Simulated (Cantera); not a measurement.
## Reactions in the system C-K-O

Standard-state values (1 bar) from the NASA 1993 polynomials, evaluated with Cantera. Values are per mole of reaction as written; species without (g) are pure solids or liquids, kept so even where they would boil at 1 bar.

3 O(g) + C + 2 K(g) ⇌ K₂CO₃

| T (K) | ΔH° (kJ) | ΔS° (J/K) | ΔG° (kJ) | log10 K | condensed phases |
|---|---|---|---|---|---|
| 300 | -2075.7 | -654.1 | -1879.5 | 327.24 | C(graphite), K₂CO₃(s) |
| 1273 | -2004.9 | -580.8 | -1265.5 | 51.93 | C(graphite), K₂CO₃(l) |
| 1298 | -2002.8 | -579.2 | -1251.0 | 50.34 | C(graphite), K₂CO₃(l) |
| 1323 | -2000.8 | -577.7 | -1236.5 | 48.82 | C(graphite), K₂CO₃(l) |
| 1348 | -1998.8 | -576.1 | -1222.1 | 47.36 | C(graphite), K₂CO₃(l) |
| 1373 | -1996.7 | -574.6 | -1207.7 | 45.95 | C(graphite), K₂CO₃(l) |

2 K₂CO₃ ⇌ 4 K + 2 CO₂(g) + O₂(g)

```json
[
 {"T (K)": "300", "ΔH° (kJ)": "1513.3", "ΔS° (J/K)": "580.3", "ΔG° (kJ)": "1339.2", "log10 K": "-233.18", "condensed phases": "K₂CO₃(s), K(s)"},
 {"T (K)": "1273", "ΔH° (kJ)": "1390.8", "ΔS° (J/K)": "471.9", "ΔG° (kJ)": "790.2", "log10 K": "-32.42", "condensed phases": "K₂CO₃(l), K(l)"},
 {"T (K)": "1298", "ΔH° (kJ)": "1387.5", "ΔS° (J/K)": "469.3", "ΔG° (kJ)": "778.4", "log10 K": "-31.32", "condensed phases": "K₂CO₃(l), K(l)"},
 {"T (K)": "1323", "ΔH° (kJ)": "1384.3", "ΔS° (J/K)": "466.8", "ΔG° (kJ)": "766.7", "log10 K": "-30.27", "condensed phases": "K₂CO₃(l), K(l)"},
 {"T (K)": "1348", "ΔH° (kJ)": "1381.1", "ΔS° (J/K)": "464.4", "ΔG° (kJ)": "755.1", "log10 K": "-29.26", "condensed phases": "K₂CO₃(l), K(l)"},
 {"T (K)": "1373", "ΔH° (kJ)": "1377.9", "ΔS° (J/K)": "462.1", "ΔG° (kJ)": "743.5", "log10 K": "-28.28", "condensed phases": "K₂CO₃(l), K(l)"}
]
```
